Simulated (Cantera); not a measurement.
An isothermal, constant-pressure homogeneous reactor starts with 3.13 % CH4, 94.9 % H2, 1.04 % CO2, 0.949 % N2, at 2350 K and 240 Torr.

Cantera simulation using GRI-Mech 3.0 (53 species, 325 reactions); the numbers are that mechanism's predictions, not measurements. GRI-Mech 3.0 stops at C3 and has no aromatics, soot or wall deposition, so with more carbon than oxygen in the feed, carbon stays in small species such as C2H2 where larger ones or solid carbon would form.

One state of this run: x CH4 = 7.81e-5; x H2 = 0.940; x CO2 = 1.22e-8; x C2H2 = 0.00983; x CH2O = 2.39e-9; x CH2CO = 2.67e-9. x: mole fraction; the columns are a selection and need not sum to one.

Question: Which value of t (s) does it belong to?
A) 200
B) 0.000248
C) 0.0718
D) 2.15

Answer: C, 0.0718
